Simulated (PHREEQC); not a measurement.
Part of a PHREEQC output (Pitzer model, pitzer.dat) (species under 1e-09 mol/kgw left out):

```
Initial solution 1.

-----------------------------Solution composition------------------------------

	Elements           Molality       Moles

	C(4)              1.100e-06   1.100e-06
	Cl                2.400e-03   2.400e-03
	Na                1.100e-06   1.100e-06
	Sr                1.200e-03   1.200e-03

----------------------------Description of solution----------------------------

                                       pH  =   7.322      Charge balance
                                       pe  =   4.000
    Specific Conductance (µS/cm,  20°C)  = 272
                        Density (g/cm³)  =   0.99837
                               Volume (L)  =   1.00182
                        Activity of water  =   1.000
                 Ionic strength (mol/kgw)  =   3.601e-03
                       Mass of water (kg)  =   1.000e+00
                 Total alkalinity (eq/kg)  =   1.100e-06
                       Total CO2 (mol/kg)  =   1.100e-06
                       Temperature (°C)  =  20.00
                  Electrical balance (eq)  =   1.809e-15
 Percent error, 100*(Cat-|An|)/(Cat+|An|)  =   0.00
                               Iterations  =   7
                         Gamma iterations  =   2
                      Osmotic coefficient  =   0.95935
                         Density of water  =   0.99820
                                  Total H  = 1.110124e+02
                                  Total O  = 5.550622e+01

----------------------------Distribution of species----------------------------

                                                    MacInnes  MacInnes
                                MacInnes       Log       Log       Log    mole V
   Species          Molality    Activity  Molality  Activity     Gamma  cm³/mol

   OH-             1.540e-07   1.436e-07    -6.813    -6.843    -0.030     -4.30
   H+              5.089e-08   4.767e-08    -7.293    -7.322    -0.028      0.00
   H2O             5.551e+01   9.999e-01     1.744    -0.000     0.000     18.05
C(4)          1.100e-06
   HCO3-           9.948e-07   9.286e-07    -6.002    -6.032    -0.030     24.37
   CO2             1.041e-07   1.041e-07    -6.982    -6.982    -0.000     34.19
   CO3-2           1.059e-09   8.010e-10    -8.975    -9.096    -0.121     -4.23
Cl            2.400e-03
   Cl-             2.400e-03   2.249e-03    -2.620    -2.648    -0.028     17.93
Na            1.100e-06
   Na+             1.100e-06   1.030e-06    -5.959    -5.987    -0.029     -1.72
Sr            1.200e-03
   Sr+2            1.200e-03   9.316e-04    -2.921    -3.031    -0.110    -17.59

------------------------------Saturation indices-------------------------------

  Phase               SI** log IAP   log K(293 K,   1 atm)

  CO2(g)           -5.58     -6.98   -1.41  CO2
  H2O(g)           -1.63     -0.00    1.63  H2O
  Halite          -10.20     -8.64    1.57  NaCl
  Nahcolite       -11.66    -22.41  -10.74  NaHCO3
  Natron          -20.25    -21.07   -0.82  Na2CO3:10H2O
  Trona           -32.09    -43.48  -11.38  Na3H(CO3)2:2H2O

**For a gas, SI = log10(fugacity). Fugacity = pressure * phi / 1 atm.
  For ideal gases, phi = 1.
```

What share of the C does its main species hold, and what mean charge does dissolved C carry?

HCO3- holds 90 % of the C; over all its species the charge per C is -0.91.

No solid was allowed to form. Rows of some solids may be left out of the saturation table. The pe isn't typed and stays at its default of 4, so the indices of metals, sulfur and redox gases mean little.
